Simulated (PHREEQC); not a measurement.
0.94 g of hydrous ferric oxide (600 m²/g; 0.2 weak and 0.005 strong sites per Fe, Dzombak-Morel constants, diffuse double layer) in 1 kg of water with 0.1 mol/kgw of an inert sodium salt and 0.041 mmol/kgw NaAsO2 and 0.81 mmol/kgw CaCl2, at 25 °C; the pH is set by adding NaOH or the inert anion's acid. No oxygen is let in. CO2 from the air is kept out. Nothing may precipitate in this run.

Base run: PHREEQC, ion-association model, wateq4f.dat. Each further column changes one thing. The table gives Ca sorbed (%).

```csv
pH,base,no electrostatic term (-no_edl),background salt from 0.1 to 0.01 mol/kgw,oxide from 0.94 to 4.7 g/kgw
4,0.0,0.1,0.0,0.0
4.75,0.0,0.5,0.0,0.0
5.5,0.0,2.0,0.0,0.1
5.88,0.1,3.4,0.0,0.3
6.62,0.6,5.5,0.5,3.0
7.38,4.0,7.5,4.3,18.4
8.12,13.4,15.5,16.8,51.4
8.5,27.9,23.9,34.7,77.0
9.25,68.1,39.6,75.8,98.2
10,91.7,44.9,96.1,99.9
```
